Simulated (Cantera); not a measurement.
A closed system holds: 1 mol SiC, 3.3 mol N2O, a varied amount of H2, at 84.0 mbar.

Equilibrium computed with Cantera from the NASA thermochemical tables; the gas is ideal and each condensed phase is pure. Candidate condensed phases: C, C6H6, C7H8, C8H18, H2O, Si, SiC, SiO2, Si2N2O, Si3N4; 151 gas species. The tables hold silica as quartz up to 1696 K and as liquid above; real silica turns to tridymite and cristobalite and melts near 1996 K. The numbers say what is thermodynamically allowed, not how fast it happens.

**Question.** What condenses at these points (T in °C, n(H2) in mol): (1827, 91); (627, 150); (1427, 24); (827, 200); (1827, 200)?

**Answer.** 
| T (°C) | n(H2) in mol | condensed phases | Si condensed (%) |
|---|---|---|---|
| 1827 | 91 | gas only | 0.0 |
| 627 | 150 | SiO2 | 100.0 |
| 1427 | 24 | SiO2 | 99.3 |
| 827 | 200 | SiO2 | 100.0 |
| 1827 | 200 | gas only | 0.0 |
